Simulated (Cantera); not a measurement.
An adiabatic, constant-volume homogeneous reactor starts with C2H4 : O2 : N2 = 1 : 3.95 : 14.8 (molar parts), equivalence ratio 0.76, at 1100 K and 2.86 atm. Integrator tolerance rtol = 1e-08.

Model: GRI-Mech 3.0 (53 species, 325 reactions), integrated in Cantera. GRI-Mech 3.0 was tuned for natural gas; its chemistry of ethylene as a main component is partial and can be far from experiment.

Task: What does this change do: C2H4 1 to 2.2 parts?

Result: 
| quantity | before | after |
|---|---|---|
| time of steepest temperature rise | 9.42 ms | 12.8 ms |
| temperature at 1.00 s | 2832 K | 3002 K |
| equilibrium temperature | 2832 K | 3002 K |
| x(C2H4) at 1.00 s | <1e-12 (gas-phase equilibrium <1e-12) | <1e-12 (gas-phase equilibrium <1e-12) |
| x(O2) at 1.00 s | 0.0461 (gas-phase equilibrium 0.0461) | 0.000517 (gas-phase equilibrium 0.000517) |
| x(C2H) at 1.00 s | <1e-12 (gas-phase equilibrium <1e-12) | <1e-12 (gas-phase equilibrium <1e-12) |
| x(HCO) at 1.00 s | 3.18e-8 (gas-phase equilibrium 3.18e-8) | 1.48e-6 (gas-phase equilibrium 1.48e-6) |
| x(CH2CO) at 1.00 s | <1e-12 (gas-phase equilibrium <1e-12) | <1e-12 (gas-phase equilibrium <1e-12) |
Above 3000 K some thermodynamic fits are extrapolated.

Task: What does this change do: pressure from 2.86 atm to 0.987 atm?

Result: 
```tsv
quantity	before	after
time of steepest temperature rise	9.42 ms	5.75 ms
temperature at 1.00 s	2832 K	2763 K
equilibrium temperature	2832 K	2763 K
x(C2H4) at 1.00 s	<1e-12 (gas-phase equilibrium <1e-12)	<1e-12 (gas-phase equilibrium <1e-12)
x(O2) at 1.00 s	0.0461 (gas-phase equilibrium 0.0461)	0.0482 (gas-phase equilibrium 0.0482)
x(C2H) at 1.00 s	<1e-12 (gas-phase equilibrium <1e-12)	<1e-12 (gas-phase equilibrium <1e-12)
x(HCO) at 1.00 s	3.18e-8 (gas-phase equilibrium 3.18e-8)	2.08e-8 (gas-phase equilibrium 2.08e-8)
x(CH2CO) at 1.00 s	<1e-12 (gas-phase equilibrium <1e-12)	<1e-12 (gas-phase equilibrium <1e-12)
```
